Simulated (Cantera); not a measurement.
A closed system holds: 1 mol Ti(OiPr)4, 6.4 mol CH4, 80 mol H2, 11 mol N2, at 10000 Pa.

Method: chemical equilibrium by Gibbs-energy minimisation in Cantera with the NASA 1993 tables (ideal gas, pure condensed phases). Candidate condensed phases: C, C6H6, C7H8, C8H18, H2O, Ti, TiC, TiN, TiO, TiO2, Ti2O3, Ti3O5, Ti4O7; 139 gas species. The feed counts by its element totals alone. TiN, TiC: taken at fixed stoichiometry. Condensed phases not in the tables: solid solutions among these carbides, nitrides and lower oxides. Kinetics and transport are ignored.

x: gas mole fraction; n: condensed amount in mol.

```
T (K)   x H2    x N2    x CO     x CH4     x HCN  n C(graphite)  n TiN(s)  n TiC(s)
-----  -----  ------  ------  --------  --------  -------------  --------  --------
1250   0.879  0.0866  0.0330  0.000850   3.50e-5           14.3      1.00         0
1275   0.880  0.0866  0.0330  0.000717   4.49e-5           14.3      1.00         0
1300   0.880  0.0866  0.0330  0.000609   5.71e-5           14.3      1.00         0
1325   0.880  0.0866  0.0330  0.000520   7.20e-5           14.3      1.00         0
1350   0.880  0.0866  0.0330  0.000446   8.99e-5           14.3      1.00         0
1375   0.880  0.0865  0.0330  0.000385  0.000111           14.3      1.00         0
1400   0.880  0.0865  0.0330  0.000335  0.000137           14.3      1.00         0
1425   0.880  0.0865  0.0330  0.000292  0.000167           14.3      1.00         0
1450   0.880  0.0865  0.0330       [?]       [?]           14.3      1.00         0
1475   0.880  0.0865  0.0330       [?]       [?]           14.3      1.00         0
1500   0.880  0.0864  0.0330  0.000199  0.000292           14.3      1.00         0
1525   0.876  0.0901  0.0328  0.000175  0.000353           13.3         0      1.00
1550   0.876  0.0901  0.0328  0.000156  0.000418           13.3         0      1.00
1575   0.876  0.0901  0.0328  0.000140  0.000491           13.3         0      1.00
```

Task: Complete the blanks.

Result: 
- 1450, x CH4: 0.000256
- 1450, x HCN: 0.000202
- 1475, x CH4: 0.000225
- 1475, x HCN: 0.000244
